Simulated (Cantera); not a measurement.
Standard-state values (1 bar) from the NASA 1993 polynomials, evaluated with Cantera. Values are per mole of reaction as written; species without (g) are pure solids or liquids, kept so even where they would boil at 1 bar. VO: taken at fixed stoichiometry.

1.333 Cr + O2(g) = 0.6667 Cr2O3

```csv
T (K),ΔH° (kJ),ΔS° (J/K),ΔG° (kJ),log10 K,condensed phases
300,-756.7,-183.3,-701.7,122.17,"Cr(s), Cr2O3(s)"
1623,-748.4,-168.5,-474.9,15.28,"Cr(s), Cr2O3(s)"
1723,-749.2,-168.9,-458.1,13.89,"Cr(s), Cr2O3(s)"
1823,-750.1,-169.5,-441.1,12.64,"Cr(s), Cr2O3(s)"
1923,…,…,…,…,"Cr(s), Cr2O3(s)"
2023,-752.8,-170.9,-407.1,10.51,"Cr(s), Cr2O3(s)"
2123,-754.6,-171.7,-390.0,9.59,"Cr(s), Cr2O3(s)"
2223,…,…,…,…,"Cr(l), Cr2O3(s)"
2323,…,…,…,…,"Cr(l), Cr2O3(s)"
2423,-781.2,-184.3,-334.7,7.22,"Cr(l), Cr2O3(s)"
2523,…,…,…,…,"Cr(l), Cr2O3(s)"
```

Q: Complete the blanks.

A: 
- 1923, ΔH° (kJ): -751.4
- 1923, ΔS° (J/K): -170.2
- 1923, ΔG° (kJ): -424.2
- 1923, log10 K: 11.52
- 2223, ΔH° (kJ): -781.8
- 2223, ΔS° (J/K): -184.5
- 2223, ΔG° (kJ): -371.6
- 2223, log10 K: 8.73
- 2323, ΔH° (kJ): -781.6
- 2323, ΔS° (J/K): -184.4
- 2323, ΔG° (kJ): -353.2
- 2323, log10 K: 7.94
- 2523, ΔH° (kJ): -780.9
- 2523, ΔS° (J/K): -184.1
- 2523, ΔG° (kJ): -316.3
- 2523, log10 K: 6.55
